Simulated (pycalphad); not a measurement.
Source of the numbers: pycalphad with the COST 507 light-alloy database (1999); pressure 1 atm. The database dates from 1999; later assessments differ in places, in temperatures and in the compounds included. Amounts are mole fractions of atoms.

Q: Give the equilibrium state of Al-9.69Si-0.4684C (wt.%) at 950 K.

A: 
```
T = 950.00 K, P = 101325 Pa, N = 1 mol of atoms
G = -39823 J/mol, H = 30505 J/mol, S = 74.03 J/(mol K)  (SER reference)
chemical potentials (J/mol): Al -39887, Si -35543, C -72225
phase             fraction      x(Al)      x(Si)       x(C)
LIQUID              0.9764     0.9075     0.0925   7.49e-10
AL4SIC4             0.0236     0.4444     0.1111     0.4444
```

Q: Give the equilibrium state of Al-9.69Si-0.4684C (wt.%) at 675 K.

A: 
```
T = 675.00 K, P = 101325 Pa, N = 1 mol of atoms
G = -23488 J/mol, H = 9198 J/mol, S = 48.42 J/(mol K)  (SER reference)
chemical potentials (J/mol): Al -23625, Si -16540, C -73308
phase             fraction      x(Al)      x(Si)       x(C)
FCC_A1              0.8869     0.9974     0.0026   2.84e-14
DIAMOND_A4          0.0891   1.42e-08     1.0000   1.64e-13
AL8SIC7             0.0240     0.5000     0.0625     0.4375
```

Database names, with the compositions (at.%) that they take in these runs: AL8SIC7: Al 50 C 44 Si 6; AL4SIC4: Al 44 C 44 Si 11. FCC_A1 is fcc; DIAMOND_A4 is diamond (Si).
